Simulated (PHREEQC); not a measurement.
0.1 mol of Otavite (CdCO3) is brought to equilibrium with 1 kg of water holding 35 mmol/kgw NaHCO3, at 20 °C under several pressures of CO2. Oxygen is held at 0.21 atm. Solids allowed: Otavite, Cd(OH)2, Nahcolite, Natron. Others were left out.

Equilibrium calculation in PHREEQC: ion-association model, wateq4f.dat.

Q: Predict pH, dissolved Cd (mol/kgw), dissolved C (mol/kgw), Cd+2 (mol/kgw) at log pCO2 (atm) = -4.5, -3.5, 0.

A: 
```
log pCO2 (atm)     pH  dissolved Cd (mol/kgw)  dissolved C (mol/kgw)  Cd+2 (mol/kgw)
--------------  -----  ----------------------  ---------------------  --------------
-4.5            10.19                 2.26e-8                 0.0222        3.27e-10
-3.5             9.55                 1.25e-8                 0.0284        6.02e-10
0                6.26                 1.10e-6                 0.0739         7.04e-7
```

Species that the database lacks are ignored. The database's cadmium carbonate complexes are estimates of doubtful size.
